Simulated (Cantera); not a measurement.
Input: 1 mol CF4, 0.071 mol CH4, held at 0.00133 bar.

Method: chemical equilibrium by Gibbs-energy minimisation in Cantera with the NASA 1993 tables (ideal gas, pure condensed phases). Candidate condensed phases: C, C6H6, C7H8, C8H18; 95 gas species. Rates play no part. All values below are at 2175 °C.

Base state: F 0.768, CF2 0.130, HF 0.0803, CF 0.0213, CF3 0.000539, CF4 0.000436, C3 0.000163, C 6.01e-5 (mole fractions); condensed: C(graphite).

### Question
What changes in the equilibrium state with this change: CH4 from 0.071 to 0.1 mol?

### Answer
| species | before | after |
|---|---|---|
| F | 0.768 | 0.744 |
| CF2 | 0.130 | 0.122 |
| HF | 0.0803 | 0.112 |
| CF | 0.0213 | 0.0206 |
| H | 5.66e-5 | 8.16e-5 |
| CF4 | 0.000436 | 0.000385 |
| CF3 | 0.000539 | 0.000491 |
| C(graphite), mol | 0.532 | 0.588 |

### Question
What changes in the equilibrium state with this change: CH4 from 0.071 to 0.15 mol?

### Answer
```json
[
 {"species": "F", "before": "0.768", "after": "0.704"},
 {"species": "HF", "before": "0.0803", "after": "0.166"},
 {"species": "CF2", "before": "0.130", "after": "0.109"},
 {"species": "CF", "before": "0.0213", "after": "0.0195"},
 {"species": "H", "before": "5.66e-5", "after": "0.000128"},
 {"species": "CF4", "before": "0.000436", "after": "0.000308"},
 {"species": "CF3", "before": "0.000539", "after": "0.000416"},
 {"species": "C2F2", "before": "1.07e-5", "after": "8.99e-6"},
 {"species": "C(graphite), mol", "before": "0.532", "after": "0.682"}
]
```

### Question
What changes in the equilibrium state with this change: pressure from 0.00133 bar to 0.0430 bar?

### Answer
```csv
species,before,after
F,0.768,0.342
CF2,0.130,0.295
CF4,0.000436,0.205
CF3,0.000539,0.0176
CF,0.0213,0.00338
HF,0.0803,0.138
C3,0.000163,2.29e-7
C2,1.49e-5,5.86e-8
C,6.01e-5,6.65e-7
H,5.66e-5,6.77e-6
"C(graphite), mol",0.532,0
```
Gases not in the tables: C2F6 and larger saturated fluorocarbons.
